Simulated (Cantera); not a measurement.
A perfectly stirred reactor is fed with 6.70 % C2H6, 19.6 % O2, 73.7 % N2, equivalence ratio 1.2, at 0.849 atm; it is adiabatic with a 625 K inlet, and is followed from long to short residence time, starting on the burning branch (τ in s: 0.15, 0.051, 0.017, 0.0059, 0.002, 0.00068, 0.00023, 7.8e-05, 2.6e-05, 8.9e-06).

Cantera simulation using GRI-Mech 3.0 (53 species, 325 reactions); the numbers are that mechanism's predictions, not measurements.

Question: Predict: blow-out, bracketed by the residence times tried; x(C2H6) at τ = 0.150 s; x(O2) at τ = 0.150 s; x(H) at τ = 0.150 s; x(C2H4) at τ = 0.150 s; x(CH2O) at τ = 0.150 s; x(C2H6) at τ = 0.680 ms; x(O2) at τ = 0.680 ms; x(H) at τ = 0.680 ms; x(C2H4) at τ = 0.680 ms; x(CH2O) at τ = 0.680 ms.

Answer: 
```
Quantity                                                                       Value
------------------------------------------------  ----------------------------------
blow-out, bracketed by the residence times tried  burning at 78.0 µs, out at 26.0 µs
x(C2H6) at τ = 0.150 s                                                       1.06e-7
x(O2) at τ = 0.150 s                                                         0.00102
x(H) at τ = 0.150 s                                                          0.00278
x(C2H4) at τ = 0.150 s                                                       1.58e-7
x(CH2O) at τ = 0.150 s                                                       2.89e-7
x(C2H6) at τ = 0.680 ms                                                      1.71e-5
x(O2) at τ = 0.680 ms                                                        0.00750
x(H) at τ = 0.680 ms                                                          0.0109
x(C2H4) at τ = 0.680 ms                                                      1.19e-5
x(CH2O) at τ = 0.680 ms                                                      1.53e-5
```
